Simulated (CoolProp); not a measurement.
A simple Rankine cycle with CF3OCH3 (HFE-143m): condensing at 301.15 K, boiler at 1.76 MPa, turbine inlet 344.3 K, turbine efficiency 0.8, pump efficiency 0.6, no recuperator. Each further row changes one setting.

Model: reference Helmholtz-energy equation of state, Akasaka 2012, in CoolProp.

```json
[
 {"case": "as stated", "thermal efficiency (%)": "7.8", "net work (kJ/kg)": "15.2", "heat in (kJ/kg)": "196", "turbine exit temperature (K)": "306.1", "volume ratio over the turbine": "3.12"},
 {"case": "turbine inlet 364.3 K", "thermal efficiency (%)": "7.9", "net work (kJ/kg)": "17.8", "heat in (kJ/kg)": "224", "turbine exit temperature (K)": "329.3", "volume ratio over the turbine": "2.97"},
 {"case": "condensing temperature 293.15 K", "thermal efficiency (%)": "9.2", "net work (kJ/kg)": "(withheld)", "heat in (kJ/kg)": "(withheld)", "turbine exit temperature (K)": "(withheld)", "volume ratio over the turbine": "3.96"},
 {"case": "boiler pressure 1.23 MPa", "thermal efficiency (%)": "5.5", "net work (kJ/kg)": "11.5", "heat in (kJ/kg)": "210", "turbine exit temperature (K)": "322.3", "volume ratio over the turbine": "2.02"},
 {"case": "turbine efficiency 0.7", "thermal efficiency (%)": "6.7", "net work (kJ/kg)": "(withheld)", "heat in (kJ/kg)": "196", "turbine exit temperature (K)": "(withheld)", "volume ratio over the turbine": "3.15"}
]
```

**Question.** What belongs in the gaps?

**Answer.** 
- condensing temperature 293.15 K, net work (kJ/kg): 19.0
- condensing temperature 293.15 K, heat in (kJ/kg): 208
- condensing temperature 293.15 K, turbine exit temperature (K): 299.1
- turbine efficiency 0.7, net work (kJ/kg): 13.1
- turbine efficiency 0.7, turbine exit temperature (K): 308.0
